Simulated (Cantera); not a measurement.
## Equilibrium for hydrogen reduction and annealing atmospheres: SiO2 + H2

Input: 1 mol SiO2, 1100 mol H2.

Cantera equilibrium calculation (NASA polynomials, part measured and part estimated; ideal gas, pure solids and liquids). Candidate condensed phases: H2O, Si, SiO2; 18 gas species. The tables hold silica as quartz up to 1696 K and as liquid above; real silica turns to tridymite and cristobalite and melts near 1996 K. Rates play no part.

Problem. Map the stable condensed phases over T = 898, 973, 1048, 1123, 1198, 1273, 1348, 1423, 1498, 1573, 1648 K and P in Pa = 10, 32, 100, 320, 1000, 3200, 10000, 32000, 100000, 320000, 1000000.

Solution. 
```
T in K \ P in Pa
              10      32     100     320    1000    3200   10000   32000  100000  320000 1000000
   1648        A       A       A       A       A       A       A       B       B       B       B
   1573        A       A       A       A       A       B       B       B       B       B       B
   1498        A       A       A       B       B       B       B       B       B       B       B
   1423        A       B       B       B       B       B       B       B       B       B       B
   1348        B       B       B       B       B       B       B       B       B       B       B
   1273        B       B       B       B       B       B       B       B       B       B       B
   1198        B       B       B       B       B       B       B       B       B       B       B
   1123        B       B       B       B       B       B       B       B       B       B       B
   1048        B       B       B       B       B       B       B       B       B       B       B
    973        B       B       B       B       B       B       B       B       B       B       B
    898        B       B       B       B       B       B       B       B       B       B       B
```
A: gas only; B: SiO2.
